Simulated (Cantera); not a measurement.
A Cantera script and what it prints.

```python
import numpy as np
import cantera as ct

gas_names = [...]  # 123 gases of nasa_gas.yaml made of C, H, O, Si
cond_names = """
    C(gr) C6H6(L) C7H8(L) C8H18(L),n-octa H2O(s) H2O(L) Si(cr) Si(L) SiC(b) SiO2(Lqz) SiO2(hqz) SiO2(L)
""".split()


# ... load() reads the species with a 1 bar reference pressure and builds the phases ...
atoms = {
    'SiC': {'Si': 1, 'C': 1},
    'O2': {'O': 2},
    'H2': {'H': 2},
}
top_T = {'C(gr)': 4500, 'SiC(b)': 3050}  # K; cautious upper limits of use, not melting points


# ... equilibrate(T, P, feed) seeds the gas with the atoms and calls Mixture.equilibrate('TP', solver="vcs", rtol=1e-11, max_steps=5000) ...
results = []
P = 28  # Pa
for T in [1025, 1125, 1225, 1325, 1425, 1525, 1625, 1725, 1825, 1925, 2025]:
    for m in [0.29, 0.43, 0.58, 0.73, 0.88, 1, 1.2, 1.3, 1.5, 1.6, 1.8, 1.9, 2.1]:
        feed = {'SiC': 1, 'O2': m, 'H2': 3.2}  # mol
        mix = equilibrate(T, P, feed)
        results.append((T, P, feed, dict(zip(mix.species_names, mix.species_moles))))

for T, P, feed, n in results:
    print(f"{T:7g} {feed['O2']:10.4g}  " + (" + ".join(c for c in cond_names if n.get(c, 0) > 1e-12) or "gas only"))
```

Output:

```
   1025       0.29  C(gr) + SiC(b) + SiO2(hqz)
   1025       0.43  C(gr) + SiC(b) + SiO2(hqz)
   1025       0.58  C(gr) + SiC(b) + SiO2(hqz)
   1025       0.73  C(gr) + SiC(b) + SiO2(hqz)
   1025       0.88  C(gr) + SiC(b) + SiO2(hqz)
   1025          1  C(gr) + SiC(b) + SiO2(hqz)
   1025        1.2  C(gr) + SiO2(hqz)
   1025        1.3  C(gr) + SiO2(hqz)
   1025        1.5  C(gr) + SiO2(hqz)
   1025        1.6  SiO2(hqz)
   1025        1.8  SiO2(hqz)
   1025        1.9  SiO2(hqz)
   1025        2.1  SiO2(hqz)
   1125       0.29  C(gr) + SiC(b) + SiO2(hqz)
   1125       0.43  C(gr) + SiC(b) + SiO2(hqz)
   1125       0.58  C(gr) + SiC(b) + SiO2(hqz)
   1125       0.73  C(gr) + SiC(b) + SiO2(hqz)
   1125       0.88  C(gr) + SiC(b) + SiO2(hqz)
   1125          1  C(gr) + SiC(b) + SiO2(hqz)
   1125        1.2  C(gr) + SiO2(hqz)
   1125        1.3  C(gr) + SiO2(hqz)
   1125        1.5  SiO2(hqz)
   1125        1.6  SiO2(hqz)
   1125        1.8  SiO2(hqz)
   1125        1.9  SiO2(hqz)
   1125        2.1  SiO2(hqz)
   1225       0.29  SiC(b) + SiO2(hqz)
   1225       0.43  SiC(b) + SiO2(hqz)
   1225       0.58  SiC(b) + SiO2(hqz)
   1225       0.73  SiC(b) + SiO2(hqz)
   1225       0.88  SiC(b) + SiO2(hqz)
   1225          1  SiC(b) + SiO2(hqz)
   1225        1.2  SiC(b) + SiO2(hqz)
   1225        1.3  SiC(b) + SiO2(hqz)
   1225        1.5  SiO2(hqz)
   1225        1.6  SiO2(hqz)
   1225        1.8  SiO2(hqz)
   1225        1.9  SiO2(hqz)
   1225        2.1  SiO2(hqz)
   1325       0.29  SiC(b) + SiO2(hqz)
   1325       0.43  SiC(b) + SiO2(hqz)
   1325       0.58  SiC(b) + SiO2(hqz)
   1325       0.73  SiC(b) + SiO2(hqz)
   1325       0.88  SiC(b) + SiO2(hqz)
   1325          1  SiC(b) + SiO2(hqz)
   1325        1.2  SiC(b) + SiO2(hqz)
   1325        1.3  SiC(b) + SiO2(hqz)
   1325        1.5  SiO2(hqz)
   1325        1.6  SiO2(hqz)
   1325        1.8  SiO2(hqz)
   1325        1.9  SiO2(hqz)
   1325        2.1  SiO2(hqz)
   1425       0.29  SiC(b)
   1425       0.43  SiC(b)
   1425       0.58  SiC(b)
   1425       0.73  SiC(b)
   1425       0.88  SiC(b) + SiO2(hqz)
   1425          1  SiC(b) + SiO2(hqz)
   1425        1.2  SiO2(hqz)
   1425        1.3  SiO2(hqz)
   1425        1.5  SiO2(hqz)
   1425        1.6  SiO2(hqz)
   1425        1.8  SiO2(hqz)
   1425        1.9  SiO2(hqz)
   1425        2.1  SiO2(hqz)
   1525       0.29  SiC(b)
   1525       0.43  SiC(b)
   1525       0.58  SiC(b)
   1525       0.73  SiC(b)
   1525       0.88  SiC(b)
   1525          1  gas only
   1525        1.2  SiO2(hqz)
   1525        1.3  SiO2(hqz)
   1525        1.5  SiO2(hqz)
   1525        1.6  SiO2(hqz)
   1525        1.8  SiO2(hqz)
   1525        1.9  SiO2(hqz)
   1525        2.1  SiO2(hqz)
   1625       0.29  SiC(b)
   1625       0.43  SiC(b)
   1625       0.58  SiC(b)
   1625       0.73  SiC(b)
   1625       0.88  SiC(b)
   1625          1  gas only
   1625        1.2  SiO2(hqz)
   1625        1.3  SiO2(hqz)
   1625        1.5  SiO2(hqz)
   1625        1.6  SiO2(hqz)
   1625        1.8  SiO2(hqz)
   1625        1.9  SiO2(hqz)
   1625        2.1  SiO2(hqz)
   1725       0.29  SiC(b)
   1725       0.43  SiC(b)
   1725       0.58  SiC(b)
   1725       0.73  SiC(b)
   1725       0.88  SiC(b)
   1725          1  gas only
   1725        1.2  SiO2(L)
   1725        1.3  SiO2(L)
   1725        1.5  SiO2(L)
   1725        1.6  SiO2(L)
   1725        1.8  SiO2(L)
   1725        1.9  SiO2(L)
   1725        2.1  SiO2(L)
   1825       0.29  SiC(b)
   1825       0.43  SiC(b)
   1825       0.58  SiC(b)
   1825       0.73  SiC(b)
   1825       0.88  SiC(b)
   1825          1  gas only
   1825        1.2  SiO2(L)
   1825        1.3  SiO2(L)
   1825        1.5  SiO2(L)
   1825        1.6  SiO2(L)
   1825        1.8  SiO2(L)
   1825        1.9  SiO2(L)
   1825        2.1  SiO2(L)
   1925       0.29  SiC(b)
   1925       0.43  SiC(b)
   1925       0.58  SiC(b)
   1925       0.73  SiC(b)
   1925       0.88  SiC(b)
   1925          1  gas only
   1925        1.2  gas only
   1925        1.3  gas only
   1925        1.5  SiO2(L)
   1925        1.6  SiO2(L)
   1925        1.8  SiO2(L)
   1925        1.9  SiO2(L)
   1925        2.1  SiO2(L)
   2025       0.29  SiC(b)
   2025       0.43  SiC(b)
   2025       0.58  SiC(b)
   2025       0.73  SiC(b)
   2025       0.88  gas only
   2025          1  gas only
   2025        1.2  gas only
   2025        1.3  gas only
   2025        1.5  gas only
   2025        1.6  gas only
   2025        1.8  gas only
   2025        1.9  gas only
   2025        2.1  gas only
```

These are equilibrium values from Cantera (NASA tables, ideal gas, pure condensed phases), not measurements of a reactor. Mutual solubility and eutectic melting of coexisting phases are not modelled. The tables hold silica as quartz up to 1696 K and as liquid above; real silica turns to tridymite and cristobalite and melts near 1996 K.
